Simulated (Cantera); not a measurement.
A perfectly stirred reactor is fed with C2H4 : O2 : N2 : H2 = 1 : 5.77 : 21.7 : 0.33 (molar parts), equivalence ratio 0.55, at 53000 Pa; it is adiabatic with a 725 K inlet, and is followed from long to short residence time, starting on the burning branch (τ in s: 0.083, 0.041, 0.021, 0.01, 0.0051, 0.0026, 0.0013, 0.00064, 0.00032, 0.00016, 7.9e-05, 4e-05).

Model: GRI-Mech 3.0 (53 species, 325 reactions), integrated in Cantera. GRI-Mech 3.0 was tuned for natural gas; its chemistry of ethylene as a main component is partial and can be far from experiment.

### Question
Predict: blow-out, bracketed by the residence times tried; x(C2H4) at τ = 83.0 ms; x(O2) at τ = 83.0 ms; x(N2O) at τ = 83.0 ms; x(NO) at τ = 83.0 ms; x(H2) at τ = 83.0 ms; x(C2H4) at τ = 1.30 ms; x(O2) at τ = 1.30 ms; x(N2O) at τ = 1.30 ms; x(NO) at τ = 1.30 ms; x(H2) at τ = 1.30 ms.

### Answer
| Item | Result |
|---|---|
| blow-out, bracketed by the residence times tried | burning at 79.0 µs, out at 40.0 µs |
| x(C2H4) at τ = 83.0 ms | 2.70e-6 |
| x(O2) at τ = 83.0 ms | 0.0903 |
| x(N2O) at τ = 83.0 ms | 3.16e-7 |
| x(NO) at τ = 83.0 ms | 0.000318 |
| x(H2) at τ = 83.0 ms | 0.000374 |
| x(C2H4) at τ = 1.30 ms | 3.77e-5 |
| x(O2) at τ = 1.30 ms | 0.0923 |
| x(N2O) at τ = 1.30 ms | 1.96e-7 |
| x(NO) at τ = 1.30 ms | 2.81e-5 |
| x(H2) at τ = 1.30 ms | 0.00277 |
